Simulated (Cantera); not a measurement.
A perfectly stirred reactor is fed with C2H6 : O2 : N2 = 1 : 3.18 : 12 (molar parts), at 101000 Pa; it is adiabatic with a 675 K inlet, and is followed from long to short residence time, starting on the burning branch (τ in s: 0.12, 0.048, 0.018, 0.0069, 0.0026, 0.001, 0.00038, 0.00015, 5.5e-05, 2.1e-05).

Cantera simulation using GRI-Mech 3.0 (53 species, 325 reactions); the numbers are that mechanism's predictions, not measurements.

Q: What does this change do: O2 3.18 to 2.1 parts?

A: 
| quantity | before | after |
|---|---|---|
| blow-out, bracketed by the residence times tried | burning at 55.0 µs, out at 21.0 µs | burning at 1.00 ms, out at 0.380 ms |
| x(C2H6) at τ = 0.120 s | 8.28e-8 | 7.46e-6 |
| x(O2) at τ = 0.120 s | 0.00381 | 0.000350 |
| x(CO2) at τ = 0.120 s | 0.0793 | 0.0323 |
| x(C2H4) at τ = 0.120 s | 1.34e-7 | 3.97e-5 |
| x(CH2CO) at τ = 0.120 s | 3.11e-8 | 1.59e-5 |
| x(C2H6) at τ = 1.00 ms | 8.63e-6 | 0.000572 |
| x(O2) at τ = 1.00 ms | 0.0119 | 0.0117 |
| x(CO2) at τ = 1.00 ms | 0.0678 | 0.0228 |
| x(C2H4) at τ = 1.00 ms | 7.29e-6 | 0.00149 |
| x(CH2CO) at τ = 1.00 ms | 3.84e-6 | 0.000245 |
